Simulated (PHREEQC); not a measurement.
PHREEQC input (ion-association model, phreeqc.dat):

```
SOLUTION 1
  temp 20
  pressure 50
  units mol/kgw
  pH 7 charge
  S(6) 0.0023
  Cu(2) 0.0023
  N(5) 0.0012
  Cl 0.000258
  Fe(3) 8.6e-05
END
```

Output (species under 1e-08 mol/kgw left out):

```
Initial solution 1.

-----------------------------Solution composition------------------------------

	Elements           Molality       Moles

	Cl                2.580e-04   2.580e-04
	Cu(2)             2.300e-03   2.300e-03
	Fe(3)             8.600e-05   8.600e-05
	N(5)              1.200e-03   1.200e-03
	S(6)              2.300e-03   2.300e-03

----------------------------Description of solution----------------------------

                                       pH  =   2.989      Charge balance
                                       pe  =   4.000
    Specific Conductance (µS/cm,  20°C)  = 814
                        Density (g/cm³)  =   1.00088
                               Volume (L)  =   0.99958
                        Activity of water  =   1.000
                 Ionic strength (mol/kgw)  =   9.056e-03
                       Mass of water (kg)  =   1.000e+00
                 Total alkalinity (eq/kg)  =  -1.372e-03
                       Temperature (°C)  =  20.00
                           Pressure (atm)  = 50.00
                  Electrical balance (eq)  =   5.171e-14
 Percent error, 100*(Cat-|An|)/(Cat+|An|)  =   0.00
                               Iterations  =  10
                                  Total H  = 1.110137e+02
                                  Total O  = 5.551905e+01

----------------------------Distribution of species----------------------------

                                               Log       Log       Log    mole V
   Species          Molality    Activity  Molality  Activity     Gamma  cm³/mol

   H+              1.118e-03   1.026e-03    -2.951    -2.989    -0.037      0.00
   H2O             5.551e+01   9.999e-01     1.744    -0.000     0.000     18.01
Cl            2.580e-04
   Cl-             2.572e-04   2.330e-04    -3.590    -3.633    -0.043     18.00
   CuCl+           7.220e-07   6.544e-07    -6.141    -6.184    -0.043      2.08
   FeCl+2          3.142e-08   2.143e-08    -7.503    -7.669    -0.166     (0)
Cu(2)         2.300e-03
   Cu+2            1.983e-03   1.366e-03    -2.703    -2.865    -0.162    -25.92
   CuSO4           3.166e-04   3.172e-04    -3.500    -3.499     0.001     12.42
   CuCl+           7.220e-07   6.544e-07    -6.141    -6.184    -0.043      2.08
   CuOH+           1.445e-08   1.310e-08    -7.840    -7.883    -0.043     (0)
Fe(3)         8.600e-05
   FeSO4+          4.737e-05   4.305e-05    -4.325    -4.366    -0.042     (0)
   FeOH+2          2.447e-05   1.669e-05    -4.611    -4.778    -0.166     (0)
   Fe+3            7.502e-06   3.449e-06    -5.125    -5.462    -0.337     (0)
   Fe(OH)2+        5.065e-06   4.608e-06    -5.295    -5.337    -0.041     (0)
   Fe(SO4)2-       1.297e-06   1.176e-06    -5.887    -5.930    -0.042     (0)
   FeHSO4+2        1.759e-07   1.189e-07    -6.755    -6.925    -0.170     (0)
   Fe2(OH)2+4      4.424e-08   9.252e-09    -7.354    -8.034    -0.680     (0)
   FeCl+2          3.142e-08   2.143e-08    -7.503    -7.669    -0.166     (0)
N(5)          1.200e-03
   NO3-            1.200e-03   1.085e-03    -2.921    -2.965    -0.044     28.98
S(6)          2.300e-03
   SO4-2           1.817e-03   1.238e-03    -2.741    -2.907    -0.167     13.77
   CuSO4           3.166e-04   3.172e-04    -3.500    -3.499     0.001     12.42
   HSO4-           1.161e-04   1.053e-04    -3.935    -3.978    -0.042     39.86
   FeSO4+          4.737e-05   4.305e-05    -4.325    -4.366    -0.042     (0)
   Fe(SO4)2-       1.297e-06   1.176e-06    -5.887    -5.930    -0.042     (0)
   FeHSO4+2        1.759e-07   1.189e-07    -6.755    -6.925    -0.170     (0)

------------------------------Saturation indices-------------------------------

  Phase               SI** log IAP   log K(293 K,  50 atm)

  Fe(OH)3(a)       -1.34      3.50    4.84  Fe(OH)3
  Goethite          4.34      3.50   -0.83  FeOOH
  H2(g)           -14.02    -17.13   -3.11  H2
  H2O(g)           -1.62     -0.00    1.62  H2O
  Hematite         10.65      7.01   -3.64  Fe2O3
  O2(g)           -56.92    -59.80   -2.88  O2

**For a gas, SI = log10(fugacity). Fugacity = pressure * phi / 1 atm.
  For ideal gases, phi = 1.
```

Precipitation was switched off in this run. The solution is supersaturated, for example in Hematite (slow to form), Goethite (slow to form), so a real one may precipitate; this is no full list. Complexes and solids missing from the database can't appear. Under pressure, the constants of complexes without a molar volume in the database are unreliable. Rows of some solids may be left out of the saturation table. The pe isn't typed and stays at its default of 4, so the indices of metals, sulfur and redox gases mean little. Solids without a molar volume get a wrong pressure term in the table.
